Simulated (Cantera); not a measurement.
Cantera with NASA thermochemical tables; ideal gases at 1 bar, condensed phases pure. Values are per mole of reaction as written; species without (g) are pure solids or liquids, kept so even where they would boil at 1 bar.

4 N(g) + 3 Si ⇌ Si3N4

| T (K) | ΔH° (kJ) | ΔS° (J/K) | ΔG° (kJ) | log10 K |
|---|---|---|---|---|
| 1923 | ___ | ___ | ___ | ___ |
| 1998 | -2793.0 | -673.8 | -1446.7 | 37.82 |
| 2073 | ___ | ___ | ___ | ___ |
| 2148 | ___ | ___ | ___ | ___ |
| 2223 | -2788.2 | -671.6 | -1295.3 | 30.44 |
| 2298 | ___ | ___ | ___ | ___ |
| 2373 | -2784.9 | -670.1 | -1194.7 | 26.30 |

Q: Some entries are withheld; supply them.

A: 
- 1923, ΔH° (kJ): -2794.5
- 1923, ΔS° (J/K): -674.6
- 1923, ΔG° (kJ): -1497.2
- 1923, log10 K: 40.67
- 2073, ΔH° (kJ): -2791.4
- 2073, ΔS° (J/K): -673.1
- 2073, ΔG° (kJ): -1396.2
- 2073, log10 K: 35.18
- 2148, ΔH° (kJ): -2789.8
- 2148, ΔS° (J/K): -672.3
- 2148, ΔG° (kJ): -1345.7
- 2148, log10 K: 32.72
- 2298, ΔH° (kJ): -2786.6
- 2298, ΔS° (J/K): -670.9
- 2298, ΔG° (kJ): -1245.0
- 2298, log10 K: 28.30
